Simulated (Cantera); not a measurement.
What does this Cantera script print?

```python
import numpy as np
import cantera as ct

gas_names = """
    C CCL CCL2 CCL3 CCL4 CH CHCL CHCL3 CH2 CH2CL2 CH3 CH3CL CH4 C2 C2CL2 C2CL4 C2CL6 C2H C2HCL
    C2H2,acetylene C2H2,vinylidene C2H3,vinyl C2H4 C2H5 C2H6 C3 C3H3,propargyl C3H4,allene C3H4,propyne
    C3H4,cyclo- C3H5,allyl C3H6,propylene C3H6,cyclo- C3H7,n-propyl C3H7,i-propyl C3H8 C4 C4H2
    C4H4,1,3-cyclo- C4H6,butadiene C4H6,2-butyne C4H6,cyclo- C4H8,1-butene C4H8,cis2-buten
    C4H8,tr2-butene C4H8,isobutene C4H8,cyclo- C4H9,n-butyl C4H9,i-butyl C4H9,s-butyl C4H9,t-butyl
    C4H10,isobutane C4H10,n-butane C5 C5H6,1,3cyclo- C5H8,cyclo- C5H10,1-pentene C5H10,cyclo-
    C5H11,pentyl C5H11,t-pentyl C5H12,n-pentane C5H12,i-pentane CH3C(CH3)2CH3 C6H2 C6H5,phenyl C6H6
    C6H10,cyclo- C6H12,1-hexene C6H12,cyclo- C6H13,n-hexyl C7H7,benzyl C7H8 C7H14,1-heptene
    C7H15,n-heptyl C7H16,n-heptane C8H8,styrene C8H10,ethylbenz C8H16,1-octene C8H17,n-octyl
    C8H18,isooctane C8H18,n-octane C9H19,n-nonyl C10H8,naphthale C10H21,n-decyl C12H9,o-bipheny
    C12H10,bipheny CL CL2 H HCL H2
""".split()
cond_names = """
    C(gr) C6H6(L) C7H8(L) C8H18(L),n-octa
""".split()


def load(file, names, dense=False):
    # The tables refer to 1 bar. Condensed volumes are neglected.
    table = {s.name: s for s in ct.Species.list_from_file(file)}
    out = []
    for n in names:
        d = dict(table[n].input_data)
        d["thermo"] = dict(d["thermo"], **{"reference-pressure": 1e5})
        if dense:
            d["equation-of-state"] = {"model": "constant-volume", "density": "1e6 g/cm^3"}
        out.append(ct.Species.from_dict(d))
    return out


gas = ct.Solution(thermo="ideal-gas", species=load("nasa_gas.yaml", gas_names))
cond = {s.name: ct.Solution(thermo="fixed-stoichiometry", species=[s], name=s.name)
        for s in load("nasa_condensed.yaml", cond_names, dense=True)}
atoms = {
    'CCl4': {'C': 1, 'CL': 4},
    'H2': {'H': 2},
}
top_T = {'C(gr)': 4500}  # K; cautious upper limits of use, not melting points


def equilibrate(T, P, feed):
    n = {}
    for name, mol in feed.items():
        for a, k in atoms[name].items():
            n[a] = n.get(a, 0.0) + k * mol
    gas.TPX = T, P, n
    mass = sum(n.values()) * gas.mean_molecular_weight
    gas.equilibrate("TP")
    valid = [c for c in cond.values() if c.min_temp <= T <= top_T.get(c.name, c.max_temp)]
    mix = ct.Mixture([(gas, mass / gas.mean_molecular_weight)] + [(c, 0.0) for c in valid])
    mix.T, mix.P = T, P
    mix.equilibrate("TP", solver="vcs", rtol=1e-11, max_steps=5000)
    return mix


results = []
T = 3423  # K
P = 13332.2  # Pa
for m in [0.86, 1.4, 1.9, 2.4, 2.9, 3.4, 3.9, 4.4, 5, 5.5]:
    feed = {'CCl4': 1, 'H2': m}  # mol
    mix = equilibrate(T, P, feed)
    results.append((T, P, feed, dict(zip(mix.species_names, mix.species_moles))))

top = {s: max(r[3][s] / sum(r[3][g] for g in gas_names) for r in results) for s in gas_names}
cols = sorted((s for s in top if top[s] > 1e-06), key=lambda s: -top[s])[:6]
seen = [c for c in cond_names if any(r[3].get(c, 0) > 1e-12 for r in results)]
print("log10 of partial pressures in bar; condensed amounts in mol")
print(f"{'n(H2)':>10s}" + "".join(f"{s[:9]:>10s}" for s in cols + seen))
for T, P, feed, n in results:
    ng = sum(n[g] for g in gas_names)
    print(f"{feed['H2']:10.4g}" + "".join(f"{np.log10(max(n[s] / ng * P / 1e5, 1e-99)):10.3f}" for s in cols)
          + "".join(f"{n.get(c, 0):10.4g}" for c in seen))
```

It prints:

```
log10 of partial pressures in bar; condensed amounts in mol
     n(H2)        CL         H        H2       HCL        C3         C
      0.86    -1.069    -1.624    -2.635    -1.904    -2.214    -2.904
       1.4    -1.149    -1.468    -2.323    -1.827    -2.295    -2.931
       1.9    -1.212    -1.383    -2.153    -1.806    -2.365    -2.954
       2.4    -1.268    -1.325    -2.038    -1.804    -2.429    -2.975
       2.9    -1.318    -1.284    -1.955    -1.813    -2.488    -2.995
       3.4    -1.363    -1.252    -1.892    -1.826    -2.543    -3.013
       3.9    -1.404    -1.227    -1.842    -1.842    -2.593    -3.030
       4.4    -1.442    -1.207    -1.802    -1.860    -2.640    -3.046
         5    -1.483    -1.188    -1.763    -1.882    -2.693    -3.063
       5.5    -1.515    -1.174    -1.736    -1.900    -2.733    -3.077
```

These are equilibrium values from Cantera (NASA tables, ideal gas, pure condensed phases), not measurements of a reactor. The tables' values for CCl are old estimates; treat these amounts as uncertain.
